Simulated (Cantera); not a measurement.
## Counterflow diffusion flame

A counterflow diffusion flame at 0.520 bar, nozzles 20 mm apart: fuel side C₂H₆ : N₂ = 1 : 1 (molar parts) at 398 K, oxidiser side O₂ : N₂ = 0.18 : 0.82 (molar parts) at 400 K, fuel mass flux 1.1 times the oxidiser's; mixture-averaged transport, no radiation.

Detailed kinetics in Cantera: GRI-Mech 3.0 (53 species, 325 reactions). GRI-Mech 3.0 has no aromatics or soot, which form on the fuel side of real flames. The maximum strain rate includes the flame's own expansion and is several times the mean. A flux with no burning solution from the previous one only brackets extinction.

```
oxidiser flux (kg/m²/s)  max strain (1/s)  mean strain (1/s)  T max (K)  peak x OH  peak x H  peak x NO  peak x CO  peak x C₂H₂
-----------------------  ----------------  -----------------  ---------  ---------  --------  ---------  ---------  -----------
0.13                                  164               30.1       1776    0.00419   0.00433   0.000106     0.0426       0.0200
0.22                                  259               51.0       1744    0.00391   0.00448    8.11e-5     0.0437       0.0170
0.36                                  399               83.5       1706    0.00349   0.00439    5.37e-5     0.0456       0.0135
0.61                                  634                141       1646    0.00277   0.00380    2.29e-5     0.0491      0.00855
```
x: mole fraction; the columns are a selection and need not sum to one.

At the next flux tried, 1 kg/m²/s, no burning solution was found from the previous one.
